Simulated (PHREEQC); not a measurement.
PHREEQC input (ion-association model, phreeqc.dat):

```
SOLUTION 1
  temp 48
  units mol/kgw
  pH 7 charge
  F 0.0075
  K 0.0008
  P 7.1e-05
END
```

Output (species under 1e-10 mol/kgw left out):

```
Initial solution 1.

-----------------------------Solution composition------------------------------

	Elements           Molality       Moles

	F                 7.500e-03   7.500e-03
	K                 8.000e-04   8.000e-04
	P                 7.100e-05   7.100e-05

----------------------------Description of solution----------------------------

                                       pH  =   2.907      Charge balance
                                       pe  =   4.000
    Specific Conductance (µS/cm,  48°C)  = 948
                        Density (g/cm³)  =   0.98903
                               Volume (L)  =   1.01128
                        Activity of water  =   1.000
                 Ionic strength (mol/kgw)  =   2.101e-03
                       Mass of water (kg)  =   1.000e+00
                 Total alkalinity (eq/kg)  =  -6.771e-03
                       Temperature (°C)  =  48.00
                  Electrical balance (eq)  =   2.227e-18
 Percent error, 100*(Cat-|An|)/(Cat+|An|)  =   0.00
                               Iterations  =  10
                                  Total H  = 1.110193e+02
                                  Total O  = 5.550650e+01

----------------------------Distribution of species----------------------------

                                               Log       Log       Log    mole V
   Species          Molality    Activity  Molality  Activity     Gamma  cm³/mol

   H+              1.301e-03   1.238e-03    -2.886    -2.907    -0.021      0.00
   H2O             5.551e+01   9.998e-01     1.744    -0.000     0.000     18.22
F             7.500e-03
   HF              5.411e-03   5.413e-03    -2.267    -2.267     0.000     13.28
   F-              1.996e-03   1.892e-03    -2.700    -2.723    -0.023     -1.45
   HF2-            4.661e-05   4.421e-05    -4.331    -4.354    -0.023     22.62
K             8.000e-04
   K+              8.000e-04   7.585e-04    -3.097    -3.120    -0.023      9.56
P             7.100e-05
   H2PO4-          5.805e-05   5.511e-05    -4.236    -4.259    -0.023     32.60
   H3PO4           1.295e-05   1.296e-05    -4.888    -4.888     0.000     48.34
   HPO4-2          3.839e-09   3.115e-09    -8.416    -8.506    -0.091      5.63

------------------------------Saturation indices-------------------------------

  Phase               SI** log IAP   log K(321 K,   1 atm)

  H2(g)           -13.92    -17.06   -3.14  H2
  H2O(g)           -0.96     -0.00    0.96  H2O
  O2(g)           -48.35    -51.38   -3.02  O2

**For a gas, SI = log10(fugacity). Fugacity = pressure * phi / 1 atm.
  For ideal gases, phi = 1.
```

No solid was allowed to form. Complexes and solids missing from the database can't appear. Away from 25 °C the constants follow the database's enthalpies or fits; those with neither stay at their 25 °C values. Rows of some solids may be left out of the saturation table. The pe isn't typed and stays at its default of 4, so the indices of metals, sulfur and redox gases mean little. Solids whose constants lack an enthalpy keep their 25 °C log K in the table.
